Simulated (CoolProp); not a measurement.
n-dodecane at 481.14 K and 0.00671 MPa is throttled through a valve to 0.00377 MPa with no heat exchange. Each further row changes one setting.

Model: reference Helmholtz-energy equation of state, Lemmon 2004, in CoolProp. It is a short technical equation, of lower accuracy than the large ones.

| case | temperature change (K) | final density (kg/m³) |
|---|---|---|
| as stated | -0.1 | … |
| outlet pressure 0.00113 MPa | -0.1 | 0.0482 |
| outlet pressure 0.0049 MPa | … | … |

Question: Complete the blanks.

Answer: 
- as stated, final density (kg/m³): 0.161
- outlet pressure 0.0049 MPa, temperature change (K): -0.0
- outlet pressure 0.0049 MPa, final density (kg/m³): 0.209
